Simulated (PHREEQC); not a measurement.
PHREEQC input (ion-association model, phreeqc.dat):

```
SOLUTION 1
  temp 25
  units mol/kgw
  pH 7 charge
  S(6) 0.00411
  Cu(2) 0.00051
  Mg 0.002
END
```

Output (species under 1e-10 mol/kgw left out):

```
Initial solution 1.

-----------------------------Solution composition------------------------------

	Elements           Molality       Moles

	Cu(2)             5.100e-04   5.100e-04
	Mg                2.000e-03   2.000e-03
	S(6)              4.110e-03   4.110e-03

----------------------------Description of solution----------------------------

                                       pH  =   2.613      Charge balance
                                       pe  =   4.000
    Specific Conductance (µS/cm,  25°C)  = 1488
                        Density (g/cm³)  =   0.99749
                               Volume (L)  =   1.00299
                        Activity of water  =   1.000
                 Ionic strength (mol/kgw)  =   1.152e-02
                       Mass of water (kg)  =   1.000e+00
                 Total alkalinity (eq/kg)  =  -3.200e-03
                       Temperature (°C)  =  25.00
                  Electrical balance (eq)  =   7.980e-17
 Percent error, 100*(Cat-|An|)/(Cat+|An|)  =   0.00
                               Iterations  =   9
                                  Total H  = 1.110156e+02
                                  Total O  = 5.552266e+01

----------------------------Distribution of species----------------------------

                                               Log       Log       Log    mole V
   Species          Molality    Activity  Molality  Activity     Gamma  cm³/mol

   H+              2.681e-03   2.436e-03    -2.572    -2.613    -0.042      0.00
   H2O             5.551e+01   9.999e-01     1.744    -0.000     0.000     18.07
Cu(2)         5.100e-04
   Cu+2            4.035e-04   2.662e-04    -3.394    -3.575    -0.181    -26.38
   CuSO4           1.065e-04   1.068e-04    -3.973    -3.972     0.001     13.09
   CuOH+           1.220e-09   1.092e-09    -8.914    -8.962    -0.048     (0)
Mg            2.000e-03
   Mg+2            1.535e-03   1.012e-03    -2.814    -2.995    -0.181    -21.59
   MgSO4           4.648e-04   4.660e-04    -3.333    -3.332     0.001      5.84
S(6)          4.110e-03
   SO4-2           3.019e-03   1.965e-03    -2.520    -2.707    -0.187     14.80
   HSO4-           5.194e-04   4.654e-04    -3.285    -3.332    -0.048     40.35
   MgSO4           4.648e-04   4.660e-04    -3.333    -3.332     0.001      5.84
   CuSO4           1.065e-04   1.068e-04    -3.973    -3.972     0.001     13.09

------------------------------Saturation indices-------------------------------

  Phase               SI** log IAP   log K(298 K,   1 atm)

  H2(g)           -13.28    -16.38   -3.10  H2
  H2O(g)           -1.50     -0.00    1.50  H2O
  O2(g)           -56.73    -59.63   -2.89  O2

**For a gas, SI = log10(fugacity). Fugacity = pressure * phi / 1 atm.
  For ideal gases, phi = 1.
```

Precipitation was switched off in this run. Complexes and solids missing from the database can't appear. Rows of some solids may be left out of the saturation table. The pe isn't typed and stays at its default of 4, so the indices of metals, sulfur and redox gases mean little.
